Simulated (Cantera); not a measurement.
Charge: 1 mol CHF₃, 0.52 mol H₂, at 2650 K and 75.0 Torr.

Method: chemical equilibrium by Gibbs-energy minimisation in Cantera with the NASA 1993 tables (ideal gas, pure condensed phases). Candidate condensed phases: C, C₆H₆, C₇H₈, C₈H₁₈; 95 gas species. Gases not in the tables: C₂F₆ and larger saturated fluorocarbons. Equilibrium is a limit: real reactors are often held back by kinetics, nucleation or transport.

Base state: HF 0.748, F 0.148, CF₂ 0.0922, CF 0.00745, CF₄ 0.00218, CF₃ 0.00141, H 0.000336, C₃ 4.47e-5 (mole fractions); condensed: C(graphite).

**Question.** What changes in the equilibrium state with this change: H₂ from 0.52 to 2.5 mol?

**Answer.** 
```csv
species,before,after
HF,0.748,0.640
H₂,5.13e-6,0.276
H,0.000336,0.0779
F,0.148,0.000545
CF₂,0.0922,1.25e-6
CF₄,0.00218,<1e-9
CF₃,0.00141,<1e-9
C₂H₂ (acetylene),1.01e-7,0.00542
C₄H₂,<1e-9,4.41e-5
C₂F₂,1.68e-5,<1e-9
"C(graphite), mol",0.718,0.946
```

**Question.** What changes in the equilibrium state with this change: H₂ from 0.52 to 2.7 mol?

**Answer.** 
```
species             before     after
----------------  --------  --------
HF                   0.748     0.612
H₂                 5.13e-6     0.300
H                 0.000336    0.0812
F                    0.148  0.000500
CF₂                 0.0922   1.05e-6
CF₄                0.00218     <1e-9
CF₃                0.00141     <1e-9
C₂H₂ (acetylene)   1.01e-7   0.00590
C(graphite), mol     0.718     0.939
```
